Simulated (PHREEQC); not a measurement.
Dissolve 0.01 mol/kgw NaHCO3, 0.2 mol/kgw Na2HPO4 and 0.077 mol/kgw NaCl at 62 °C and 500 atm. Closed to the air; pH follows from the charge balance.

The numbers come from PHREEQC with the ion-association model, phreeqc.dat.

Each row changes one thing in this solution. No solid was allowed to form.

```tsv
case	pH	ionic strength (mol/kgw)
as made	8.12	0.668
0.013 mol/kgw Na2SO4 added	8.12	0.698
NaCl left out	…	0.592
temperature from 62 to 70 °C	…	0.669
NaCl from 0.077 to 0.0385 mol/kgw	…	0.630
Na2HPO4 left out	7.48	0.0865
NaHCO3 left out	8.54	…
Na2HPO4 from 0.2 to 0.02 mol/kgw	…	0.144
```

Question: Fill in the missing entries.

Answer: 
- NaCl left out, pH: 8.15
- temperature from 62 to 70 °C, pH: 8.06
- NaCl from 0.077 to 0.0385 mol/kgw, pH: 8.14
- NaHCO3 left out, ionic strength (mol/kgw): 0.665
- Na2HPO4 from 0.2 to 0.02 mol/kgw, pH: 7.90

Under pressure, the constants of complexes without a molar volume in the database are unreliable. At this temperature some constants are extrapolated from 25 °C, and those without enthalpy data are left unchanged.
